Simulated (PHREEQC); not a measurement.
PHREEQC input (ion-association model, phreeqc.dat):

```
SOLUTION 1
  temp 25
  units mmol/kgw
  pH 7 charge
  S(-2) 34
  Na 34
END
```

Output (species under 1e-12 mol/kgw left out):

```
Initial solution 1.

-----------------------------Solution composition------------------------------

	Elements           Molality       Moles

	Na                3.400e-02   3.400e-02
	S(-2)             3.400e-02   3.400e-02

----------------------------Description of solution----------------------------

                                       pH  =   9.559      Charge balance
                                       pe  =   4.000
    Specific Conductance (µS/cm,  25°C)  = 3473
                        Density (g/cm³)  =   0.99828
                               Volume (L)  =   1.00363
                        Activity of water  =   0.999
                 Ionic strength (mol/kgw)  =   3.402e-02
                       Mass of water (kg)  =   1.000e+00
                 Total alkalinity (eq/kg)  =   3.400e-02
                       Temperature (°C)  =  25.00
                  Electrical balance (eq)  =   3.402e-14
 Percent error, 100*(Cat-|An|)/(Cat+|An|)  =   0.00
                               Iterations  =   8
                                  Total H  = 1.110465e+02
                                  Total O  = 5.550626e+01

----------------------------Distribution of species----------------------------

                                               Log       Log       Log    mole V
   Species          Molality    Activity  Molality  Activity     Gamma  cm³/mol

   OH-             4.379e-05   3.662e-05    -4.359    -4.436    -0.078     -3.93
   H+              3.176e-10   2.761e-10    -9.498    -9.559    -0.061      0.00
   H2O             5.551e+01   9.988e-01     1.744    -0.001     0.000     18.07
Na            3.400e-02
   Na+             3.400e-02   2.876e-02    -1.469    -1.541    -0.073     -1.26
S(-2)         3.400e-02
   HS-             3.391e-02   2.836e-02    -1.470    -1.547    -0.078     20.75
   H2S             6.791e-05   6.845e-05    -4.168    -4.165     0.003     37.16
   S-2             2.413e-05   1.241e-05    -4.618    -4.906    -0.289     (0)

------------------------------Saturation indices-------------------------------

  Phase               SI** log IAP   log K(298 K,   1 atm)

  H2(g)           -27.17    -30.27   -3.10  H2
  H2O(g)           -1.50     -0.00    1.50  H2O
  H2S(g)           -3.11    -11.11   -7.99  H2S
  O2(g)           -28.95    -31.85   -2.89  O2
  Sulfur           18.07     22.95    4.88  S

**For a gas, SI = log10(fugacity). Fugacity = pressure * phi / 1 atm.
  For ideal gases, phi = 1.
```

No solid was allowed to form. Complexes and solids missing from the database can't appear. Rows of some solids may be left out of the saturation table. The pe isn't typed and stays at its default of 4, so the indices of metals, sulfur and redox gases mean little.
